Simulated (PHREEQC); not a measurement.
A solution holds 0.0016 mol HNO3 and 0.00062 mol FeCl3 per kg of water, at 25 °C. Closed to the air; pH follows from the charge balance.

Model: ion-association model, wateq4f.dat, run in PHREEQC.

Give the saturation index SI = log(IAP/K) of Hematite (Fe2O3), Goethite (FeOOH), Fe(OH)3(a) (Fe(OH)3), before anything precipitates. Which could form?

Hematite +12.14; Goethite +5.06; Fe(OH)3(a) -0.83. Supersaturated: Hematite, Goethite. (pH 2.71.)
